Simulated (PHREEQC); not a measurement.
0.79 g of hydrous ferric oxide (600 m²/g; 0.2 weak and 0.005 strong sites per Fe, Dzombak-Morel constants, diffuse double layer) in 1 kg of water with 0.1 mol/kgw of an inert sodium salt and 2.4e-06 mol ZnSO4, 2.5e-06 mol ZnCl2 and 0.0016 mol NaAsO2, at 25 °C; the pH is set by adding NaOH or the inert anion's acid. The system is closed to oxygen. CO2 from the air is kept out. No solid was allowed to form.

The series has 17 steps of pH, from 4 to 10.

Equilibrium calculation in PHREEQC: ion-association model, wateq4f.dat.

**Question.** Near which pH is half of the Zn sorbed, and on which side is more sorbed?

**Answer.** Near pH 5.6, with more sorbed at higher pH.
